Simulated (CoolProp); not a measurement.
A single-stage vapour-compression cycle with the fluid: evaporating at 278.15 K (dew point), condensing at 330.15 K (bubble point), superheat 2 K, subcooling 8 K, compressor efficiency 0.9, no pressure losses. The same conditions are run with several fluids, on thermodynamics alone (safety and materials aside).

Values from CoolProp's reference Helmholtz-energy equation of state of each fluid (CF3OCH3 (HFE-143m): Akasaka 2012; cis-2-butene: Lemmon 2005; R141b: Lemmon 2006; acetone: Lemmon 2006; R1233zd(E): Akasaka 2022; R245fa: Akasaka 2015).

```json
[
 {"fluid": "CF3OCH3 (HFE-143m)", "cooling COP": "(withheld)", "pressure ratio": "(withheld)", "discharge temperature (K)": "335.4", "refrigerating effect (kJ/kg)": "131", "volumetric capacity (kJ/m³)": "1910"},
 {"fluid": "cis-2-butene", "cooling COP": "4.17", "pressure ratio": "5.04", "discharge temperature (K)": "340.0", "refrigerating effect (kJ/kg)": "316", "volumetric capacity (kJ/m³)": "845"},
 {"fluid": "R141b", "cooling COP": "(withheld)", "pressure ratio": "6.43", "discharge temperature (K)": "341.2", "refrigerating effect (kJ/kg)": "186", "volumetric capacity (kJ/m³)": "334"},
 {"fluid": "acetone", "cooling COP": "4.34", "pressure ratio": "8.68", "discharge temperature (K)": "362.3", "refrigerating effect (kJ/kg)": "462", "volumetric capacity (kJ/m³)": "141"},
 {"fluid": "R1233zd(E)", "cooling COP": "4.13", "pressure ratio": "5.99", "discharge temperature (K)": "332.8", "refrigerating effect (kJ/kg)": "(withheld)", "volumetric capacity (kJ/m³)": "518"},
 {"fluid": "R245fa", "cooling COP": "4.05", "pressure ratio": "6.37", "discharge temperature (K)": "330.2", "refrigerating effect (kJ/kg)": "146", "volumetric capacity (kJ/m³)": "575"}
]
```

### Question
What belongs in the gaps?

### Answer

- CF3OCH3 (HFE-143m), cooling COP: 3.80
- CF3OCH3 (HFE-143m), pressure ratio: 4.36
- R141b, cooling COP: 4.27
- R1233zd(E), refrigerating effect (kJ/kg): 150

The compression ends wet for: R245fa.
